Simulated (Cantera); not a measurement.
A freely propagating, adiabatic, planar premixed flame of 10.6 % CH₄, 0.349 % C₂H₆, 18.6 % O₂, 70.1 % N₂, 0.307 % H₂O, equivalence ratio 1.2, unburnt at 350 K and 101000 Pa; mixture-averaged transport, grid criteria slope 0.08 and curve 0.16, no radiation.

Model: GRI-Mech 3.0 (53 species, 325 reactions), integrated in Cantera. Burning velocities carry a grid error of a few per cent, more on coarse grids.

Problem. Predict: laminar burning velocity; thermal thickness; peak x(H₂); peak x(CH₂CO); peak x(H₂O₂).

Solution. 
| Property | Result |
|---|---|
| laminar burning velocity | 43.6 cm/s |
| thermal thickness | 0.435 mm |
| peak x(H₂) | 0.0351 |
| peak x(CH₂CO) | 0.000229 |
| peak x(H₂O₂) | 2.14e-5 |
